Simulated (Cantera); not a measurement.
Input (Python, Cantera) and output of one run.

```python
import numpy as np
import cantera as ct

gas_names = """
    C CCL CCL2 CCL3 CCL4 CH CHCL CHCL3 CH2 CH2CL2 CH3 CH3CL CH4 C2 C2CL2 C2CL4 C2CL6 C2H C2HCL
    C2H2,acetylene C2H2,vinylidene C2H3,vinyl C2H4 C2H5 C2H6 C3 C3H3,propargyl C3H4,allene C3H4,propyne
    C3H4,cyclo- C3H5,allyl C3H6,propylene C3H6,cyclo- C3H7,n-propyl C3H7,i-propyl C3H8 C4 C4H2
    C4H4,1,3-cyclo- C4H6,butadiene C4H6,2-butyne C4H6,cyclo- C4H8,1-butene C4H8,cis2-buten
    C4H8,tr2-butene C4H8,isobutene C4H8,cyclo- C4H9,n-butyl C4H9,i-butyl C4H9,s-butyl C4H9,t-butyl
    C4H10,isobutane C4H10,n-butane C5 C5H6,1,3cyclo- C5H8,cyclo- C5H10,1-pentene C5H10,cyclo-
    C5H11,pentyl C5H11,t-pentyl C5H12,n-pentane C5H12,i-pentane CH3C(CH3)2CH3 C6H2 C6H5,phenyl C6H6
    C6H10,cyclo- C6H12,1-hexene C6H12,cyclo- C6H13,n-hexyl C7H7,benzyl C7H8 C7H14,1-heptene
    C7H15,n-heptyl C7H16,n-heptane C8H8,styrene C8H10,ethylbenz C8H16,1-octene C8H17,n-octyl
    C8H18,isooctane C8H18,n-octane C9H19,n-nonyl C10H8,naphthale C10H21,n-decyl C12H9,o-bipheny
    C12H10,bipheny CL CL2 H HCL H2 Si SiC SiC2 SiC4H12 SiCL SiCL2 SiCL3 SiCL4 SiH SiHCL3 SiH2 SiH2CL2
    SiH3 SiH3CL SiH4 Si2 Si2C Si3
""".split()
cond_names = """
    C(gr) C6H6(L) C7H8(L) C8H18(L),n-octa Si(cr) Si(L) SiC(b)
""".split()


def load(file, names, dense=False):
    # The tables refer to 1 bar. Condensed volumes are neglected.
    table = {s.name: s for s in ct.Species.list_from_file(file)}
    out = []
    for n in names:
        d = dict(table[n].input_data)
        d["thermo"] = dict(d["thermo"], **{"reference-pressure": 1e5})
        if dense:
            d["equation-of-state"] = {"model": "constant-volume", "density": "1e6 g/cm^3"}
        out.append(ct.Species.from_dict(d))
    return out


gas = ct.Solution(thermo="ideal-gas", species=load("nasa_gas.yaml", gas_names))
cond = {s.name: ct.Solution(thermo="fixed-stoichiometry", species=[s], name=s.name)
        for s in load("nasa_condensed.yaml", cond_names, dense=True)}
atoms = {
    'SiH2Cl2': {'Si': 1, 'H': 2, 'CL': 2},
    'H2': {'H': 2},
    'CH4': {'C': 1, 'H': 4},
}
top_T = {'C(gr)': 4500, 'SiC(b)': 3050}  # K; cautious upper limits of use, not melting points


def equilibrate(T, P, feed):
    n = {}
    for name, mol in feed.items():
        for a, k in atoms[name].items():
            n[a] = n.get(a, 0.0) + k * mol
    gas.TPX = T, P, n
    mass = sum(n.values()) * gas.mean_molecular_weight
    gas.equilibrate("TP")
    valid = [c for c in cond.values() if c.min_temp <= T <= top_T.get(c.name, c.max_temp)]
    mix = ct.Mixture([(gas, mass / gas.mean_molecular_weight)] + [(c, 0.0) for c in valid])
    mix.T, mix.P = T, P
    mix.equilibrate("TP", solver="vcs", rtol=1e-11, max_steps=5000)
    return mix


results = []
feed = {'SiH2Cl2': 1, 'H2': 2.4, 'CH4': 0.25}  # mol
P = 133.322  # Pa
for T in [1448, 1523, 1598, 1673, 1748, 1823, 1898]:
    mix = equilibrate(T, P, feed)
    results.append((T, P, feed, dict(zip(mix.species_names, mix.species_moles))))
    x = sorted(zip(gas.X, gas.species_names), reverse=True)
    print(f"T = {T:g} K  P = {P:g} Pa  gas = {mix.phase_moles(0):.4g} mol")
    print("   x: " + "  ".join(f"{s} {v:.3e}" for v, s in x if v > 0.0001))
    print("   condensed (mol): " + ("  ".join(f"{mix.phase(i).name} {mix.phase_moles(i):.4g}"
          for i in range(1, mix.n_phases) if mix.phase_moles(i) > 1e-12) or "none"))
```

Output:

```
T = 1448 K  P = 133.322 Pa  gas = 4.892 mol
   x: H2 7.147e-01  HCL 1.648e-01  SiCL2 1.169e-01  SiCL3 2.933e-03  SiCL4 2.703e-04  H 2.134e-04  SiHCL3 1.003e-04
   condensed (mol): Si(cr) 0.1617  SiC(b) 0.25
T = 1523 K  P = 133.322 Pa  gas = 4.897 mol
   x: H2 7.151e-01  HCL 1.621e-01  SiCL2 1.201e-01  SiCL3 1.811e-03  H 5.353e-04
   condensed (mol): Si(cr) 0.1519  SiC(b) 0.25
T = 1598 K  P = 133.322 Pa  gas = 4.901 mol
   x: H2 7.154e-01  HCL 1.594e-01  SiCL2 1.223e-01  H 1.233e-03  SiCL3 1.162e-03  CL 2.174e-04  SiCL 1.609e-04
   condensed (mol): Si(cr) 0.1434  SiC(b) 0.25
T = 1673 K  P = 133.322 Pa  gas = 4.908 mol
   x: H2 7.149e-01  HCL 1.567e-01  SiCL2 1.238e-01  H 2.637e-03  SiCL3 7.724e-04  CL 4.514e-04  SiCL 4.126e-04  Si 3.134e-04
   condensed (mol): Si(cr) 0.1349  SiC(b) 0.25
T = 1748 K  P = 133.322 Pa  gas = 4.922 mol
   x: H2 7.094e-01  HCL 1.606e-01  SiCL2 1.211e-01  H 5.271e-03  Si 1.092e-03  CL 9.206e-04  SiCL 9.039e-04  SiCL3 5.389e-04
   condensed (mol): Si(L) 0.1408  SiC(b) 0.25
T = 1823 K  P = 133.322 Pa  gas = 4.95 mol
   x: H2 7.002e-01  HCL 1.654e-01  SiCL2 1.170e-01  H 9.929e-03  Si 3.316e-03  SiCL 1.810e-03  CL 1.789e-03  SiCL3 3.856e-04  SiH 1.082e-04
   condensed (mol): Si(L) 0.1426  SiC(b) 0.2498
T = 1898 K  P = 133.322 Pa  gas = 5.008 mol
   x: H2 6.856e-01  HCL 1.681e-01  SiCL2 1.118e-01  H 1.773e-02  Si 9.214e-03  SiCL 3.406e-03  CL 3.281e-03  SiCL3 2.785e-04  SiH 2.431e-04  Si2C 1.600e-04
   condensed (mol): Si(L) 0.1221  SiC(b) 0.2492
```

Method: chemical equilibrium by Gibbs-energy minimisation in Cantera with the NASA 1993 tables (ideal gas, pure condensed phases). Mutual solubility and eutectic melting of coexisting phases are not modelled. The tables' values for SiCl, SiCl3 are old estimates; treat these amounts as uncertain. Gases not in the tables: Si2H6 and higher silanes.
